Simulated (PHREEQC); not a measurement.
Acid rinse or clean (model solution)

Make-up at 67 °C: 14 mmol/kgw HF, 0.57 mmol/kgw NaCl and 49.5 mmol/kgw CuCl2. Closed to the air; pH follows from the charge balance.

The numbers come from PHREEQC with the ion-association model, wateq4f.dat.

Q: Give the saturation index SI = log(IAP/K) of Tenorite (CuO), CuF2:2H2O (CuF2:2H2O), Atacamite (Cu2(OH)3Cl), Cu(OH)2 (Cu(OH)2), before anything precipitates. Which could form?

A: Tenorite -2.87; CuF2:2H2O -2.70; Atacamite -2.78; Cu(OH)2 -3.89. All of them are undersaturated. (pH 2.65.)

Away from 25 °C the constants follow the database's enthalpies or fits; those with neither stay at their 25 °C values.

A positive SI says that a solid can form, not how fast.
